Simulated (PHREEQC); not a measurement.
Model water analysis in mmol/kgw, 25 °C, pH 2.91, pe 11.1:

```tsv
constituent	mmol/kgw
Na	90.2
K	18.6
Ca	2.94
Mg	3.18
Cl	8.59
S(6)	60.6
P	0.0169
```

Cl is adjusted to close the charge balance.
Valence states are taken as typed.

All values are PHREEQC results (ion-association model, wateq4f.dat), not measurements.

**Question.** Give the saturation index SI = log(IAP/K) of Gypsum (CaSO4:2H2O), Epsomite (MgSO4:7H2O), before anything precipitates. Which could form?

**Answer.** Gypsum -0.54; Epsomite -2.98. All of them are undersaturated. (pH 2.91.)

H3PO4, which wateq4f.dat lacks, is added to it with the constant of phreeqc.dat.

A positive SI says that a solid can form, not how fast.
